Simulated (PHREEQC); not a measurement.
Part of a PHREEQC output (ion-association model, phreeqc.dat) (species under 1e-09 mol/kgw left out):

```
Initial solution 1.

-----------------------------Solution composition------------------------------

	Elements           Molality       Moles

	Cl                3.300e-02   3.300e-02
	N(-3)             3.335e-02   3.335e-02

----------------------------Description of solution----------------------------

                                       pH  =   7.353      Charge balance
                                       pe  =   4.000
    Specific Conductance (µS/cm,  25°C)  = 4419
                        Density (g/cm³)  =   0.99761
                               Volume (L)  =   1.00417
                        Activity of water  =   0.999
                 Ionic strength (mol/kgw)  =   3.300e-02
                       Mass of water (kg)  =   1.000e+00
                 Total alkalinity (eq/kg)  =   3.500e-04
                       Temperature (°C)  =  25.00
                  Electrical balance (eq)  =  -1.140e-14
 Percent error, 100*(Cat-|An|)/(Cat+|An|)  =  -0.00
                               Iterations  =   4
                                  Total H  = 1.111455e+02
                                  Total O  = 5.550622e+01

----------------------------Distribution of species----------------------------

                                               Log       Log       Log    mole V
   Species          Molality    Activity  Molality  Activity     Gamma  cm³/mol

   OH-             2.722e-07   2.281e-07    -6.565    -6.642    -0.077     -3.93
   H+              5.092e-08   4.432e-08    -7.293    -7.353    -0.060      0.00
   H2O             5.551e+01   9.989e-01     1.744    -0.000     0.000     18.07
Cl            3.300e-02
   Cl-             3.300e-02   2.773e-02    -1.481    -1.557    -0.076     18.21
N(-3)         3.335e-02
   NH4+            3.300e-02   2.741e-02    -1.481    -1.562    -0.081     18.08
   NH3             3.498e-04   3.524e-04    -3.456    -3.453     0.003     24.42

------------------------------Saturation indices-------------------------------

  Phase               SI** log IAP   log K(298 K,   1 atm)

  H2(g)           -22.76    -25.86   -3.10  H2
  H2O(g)           -1.50     -0.00    1.50  H2O
  NH3(g)           -5.25     -3.45    1.80  NH3
  O2(g)           -37.77    -40.67   -2.89  O2

**For a gas, SI = log10(fugacity). Fugacity = pressure * phi / 1 atm.
  For ideal gases, phi = 1.
```

Problem. What share of the N does its main species hold, and what mean charge does dissolved N carry?

Solution. NH4+ holds 99 % of the N; over all its species the charge per N is 0.99.

No solid was allowed to form. Rows of some solids may be left out of the saturation table. The pe isn't typed and stays at its default of 4, so the indices of metals, sulfur and redox gases mean little.
